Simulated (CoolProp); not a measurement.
A single-stage vapour-compression cycle with the fluid: evaporating at 324.15 K (dew point), condensing at 359.15 K (bubble point), superheat 10 K, subcooling 2 K, compressor efficiency 0.85, no pressure losses. The same conditions are run with several fluids, on thermodynamics alone (safety and materials aside).

Computed with CoolProp (reference Helmholtz-energy equation of state of each fluid (cyclopentane: Gedanitz 2015; R1336mzz(Z): McLinden 2020; CF3OCH3 (HFE-143m): Akasaka 2012; dimethyl carbonate: Zhou 2011; R1233zd(E): Akasaka 2022; R227EA: Lemmon 2016)).

Problem. Rank cyclopentane, R1336mzz(Z), CF3OCH3 (HFE-143m), dimethyl carbonate, R1233zd(E), R227EA by cooling COP, highest first.

Solution. dimethyl carbonate (7.24), cyclopentane (7.13), R1233zd(E) (6.75), R1336mzz(Z) (6.65), CF3OCH3 (HFE-143m) (5.60), R227EA (5.14)

```tsv
fluid	pressure ratio	discharge temperature (K)	refrigerating effect (kJ/kg)	volumetric capacity (kJ/m³)
cyclopentane	2.75	370.0	335	937
R1336mzz(Z)	2.72	360.4	122	1430
CF3OCH3 (HFE-143m)	2.18	371.5	108	5670
dimethyl carbonate	3.66	372.2	352	279
R1233zd(E)	2.51	366.8	143	2210
R227EA	2.25	364.1	59.4	4260
```
